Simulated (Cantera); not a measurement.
Input (Python, Cantera) and output of one run.

```python
import numpy as np
import cantera as ct

gas_names = [...]  # 139 gases of nasa_gas.yaml made of C, H, N, O, Pb
cond_names = """
    C(gr) C6H6(L) C7H8(L) C8H18(L),n-octa H2O(s) H2O(L) Pb(cr) Pb(L) PbO(rd) PbO(yw) PbO(L) PbO2(s)
    Pb3O4(s)
""".split()


# ... load() reads the species with a 1 bar reference pressure and builds the phases ...
atoms = {
    'Pb': {'Pb': 1},
    'NH3': {'N': 1, 'H': 3},
    'CO': {'C': 1, 'O': 1},
}
top_T = {'C(gr)': 4500, 'Pb3O4(s)': 820}  # K; cautious upper limits of use, not melting points


# ... equilibrate(T, P, feed) seeds the gas with the atoms and calls Mixture.equilibrate('TP', solver="gibbs", rtol=1e-10, max_steps=50000) ...
results = []
feed = {'Pb': 1, 'NH3': 6.6, 'CO': 6.6}  # mol
P = 10000  # Pa
for T in [1023, 1073, 1123, 1173, 1223, 1273, 1323, 1373, 1423, 1473, 1523]:
    mix = equilibrate(T, P, feed)
    results.append((T, P, feed, dict(zip(mix.species_names, mix.species_moles))))

top = {s: max(r[3][s] / sum(r[3][g] for g in gas_names) for r in results) for s in gas_names}
cols = sorted((s for s in top if top[s] > 0.001), key=lambda s: -top[s])[:8]
seen = [c for c in cond_names if any(r[3].get(c, 0) > 1e-12 for r in results)]
print("log10 of partial pressures in bar; condensed amounts in mol")
print(f"{'T/K':>10s}" + "".join(f"{s[:9]:>10s}" for s in cols + seen))
for T, P, feed, n in results:
    ng = sum(n[g] for g in gas_names)
    print(f"{T:10.4g}" + "".join(f"{np.log10(max(n[s] / ng * P / 1e5, 1e-99)):10.3f}" for s in cols)
          + "".join(f"{n.get(c, 0):10.4g}" for c in seen))
```

Output:

```
log10 of partial pressures in bar; condensed amounts in mol
       T/K        H2        CO        N2        Pb       H2O       CO2       CH4     C(gr)     Pb(L)
      1023    -1.304    -1.489    -1.774    -4.574    -3.355    -3.424    -3.733    0.1241    0.9948
      1073    -1.303    -1.482    -1.776    -4.136    -3.671    -3.816    -3.944   0.04966    0.9856
      1123    -1.303    -1.480    -1.778    -3.738    -3.963    -4.179    -4.138   0.02006    0.9638
      1173    -1.304    -1.480    -1.779    -3.375    -4.233    -4.514    -4.318  0.007818    0.9162
      1223    -1.306    -1.482    -1.782    -3.042    -4.484    -4.825    -4.486  0.002472    0.8188
      1273    -1.309    -1.485    -1.786    -2.736    -4.716    -5.111    -4.650         0    0.6298
      1323    -1.317    -1.493    -1.794    -2.454    -4.857    -5.302    -4.888         0    0.2785
      1373    -1.323    -1.499    -1.800    -2.318    -4.960    -5.450    -5.134         0         0
      1423    -1.323    -1.499    -1.800    -2.318    -5.020    -5.551    -5.377         0         0
      1473    -1.323    -1.499    -1.800    -2.318    -5.055    -5.625    -5.623         0         0
      1523    -1.323    -1.499    -1.800    -2.318    -5.075    -5.679    -5.866         0         0
```

These are equilibrium values from Cantera (NASA tables, ideal gas, pure condensed phases), not measurements of a reactor.
